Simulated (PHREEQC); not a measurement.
Part of a PHREEQC output (ion-association model, wateq4f.dat) (species under 1e-09 mol/kgw left out):

```
Initial solution 1.

-----------------------------Solution composition------------------------------

	Elements           Molality       Moles

	Cl                4.900e-02   4.900e-02
	K                 1.300e-02   1.300e-02
	Mg                1.800e-02   1.800e-02
	S(6)              7.700e-01   7.700e-01

----------------------------Description of solution----------------------------

                                       pH  =   0.234      Charge balance
                                       pe  =   4.000
                        Activity of water  =   0.972
                 Ionic strength (mol/kgw)  =   8.682e-01
                       Mass of water (kg)  =   1.000e+00
                 Total alkalinity (eq/kg)  =  -1.540e+00
                       Temperature (°C)  =  65.00
                  Electrical balance (eq)  =   9.784e-16
 Percent error, 100*(Cat-|An|)/(Cat+|An|)  =   0.00
                               Iterations  =  14
                                  Total H  = 1.125524e+02
                                  Total O  = 5.858622e+01

----------------------------Distribution of species----------------------------

                                               Log       Log       Log    mole V
   Species          Molality    Activity  Molality  Activity     Gamma  cm³/mol

   H+              7.958e-01   5.833e-01    -0.099    -0.234    -0.135      0.00
   H2O             5.551e+01   9.721e-01     1.744    -0.012     0.000     18.37
Cl            4.900e-02
   Cl-             4.900e-02   2.868e-02    -1.310    -1.542    -0.233     (0)
K             1.300e-02
   K+              1.256e-02   7.351e-03    -1.901    -2.134    -0.233     (0)
   KSO4-           4.420e-04   2.845e-04    -3.355    -3.546    -0.191     (0)
Mg            1.800e-02
   Mg+2            1.314e-02   3.432e-03    -1.882    -2.464    -0.583     (0)
   MgSO4           4.864e-03   5.940e-03    -2.313    -2.226     0.087     (0)
S(6)          7.700e-01
   HSO4-           7.442e-01   4.550e-01    -0.128    -0.342    -0.214     (0)
   SO4-2           2.048e-02   2.977e-03    -1.689    -2.526    -0.837     (0)
   MgSO4           4.864e-03   5.940e-03    -2.313    -2.226     0.087     (0)
   KSO4-           4.420e-04   2.845e-04    -3.355    -3.546    -0.191     (0)

------------------------------Saturation indices-------------------------------

  Phase               SI** log IAP   log K(338 K,   1 atm)

  Brucite         -16.51     -2.02   14.49  Mg(OH)2
  Epsomite         -3.18     -5.08   -1.90  MgSO4:7H2O
  H2(g)            -8.47    -11.77   -3.30  H2
  H2O(g)           -0.61     -0.01    0.60  H2O
  O2(g)           -54.40    -57.48   -3.08  O2

**For a gas, SI = log10(fugacity). Fugacity = pressure * phi / 1 atm.
  For ideal gases, phi = 1.
```

Question: What share of the S does its main species hold, and what mean charge does dissolved S carry?

Answer: HSO4- holds 97 % of the S; over all its species the charge per S is -1.02.

This is a speciation only: nothing precipitates in the calculation. Caution: at this ionic strength the ion-association model is outside its range; a Pitzer model would be the better tool where its parameters exist. Species that the database lacks are ignored. At this temperature some constants are extrapolated from 25 °C, and those without enthalpy data are left unchanged. Rows of some solids may be left out of the saturation table. The pe isn't typed and stays at its default of 4, so the indices of metals, sulfur and redox gases mean little. Solids whose constants lack an enthalpy keep their 25 °C log K in the table.
